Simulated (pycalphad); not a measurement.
Computed with pycalphad from the COST 507 light-alloy database (1999), at 1 atm. No gas phase is included, though pure Al would boil below 2777 °C. The data set is of 1999 and partly superseded.

# Si-86.4Al-4C (at.%): equilibrium cooling sequence

```
T (°C)                    phases above                   phases below
-------  -----------------------------  -----------------------------
1861.3                          LIQUID                 AL4C3 + LIQUID
1325.9                  AL4C3 + LIQUID       AL4C3 + AL8SIC7 + LIQUID
1293.8        AL4C3 + AL8SIC7 + LIQUID               AL8SIC7 + LIQUID
770.1                 AL8SIC7 + LIQUID     AL4SIC4 + AL8SIC7 + LIQUID
718.3       AL4SIC4 + AL8SIC7 + LIQUID               AL4SIC4 + LIQUID
597.1                 AL4SIC4 + LIQUID      AL4SIC4 + FCC_A1 + LIQUID
577.0        AL4SIC4 + FCC_A1 + LIQUID  AL4SIC4 + DIAMOND_A4 + FCC_A1
424 ± 1  AL4SIC4 + DIAMOND_A4 + FCC_A1  AL8SIC7 + DIAMOND_A4 + FCC_A1
```

Changes were sought between steps of 75 K, so a narrower field can be missed.

Database names, with the compositions (at.%) that they take in these runs: AL4C3: Al 56 C 43 Si 1; AL8SIC7: Al 50 C 44 Si 6; AL4SIC4: Al 44 C 44 Si 11. FCC_A1 is fcc; DIAMOND_A4 is diamond (Si).
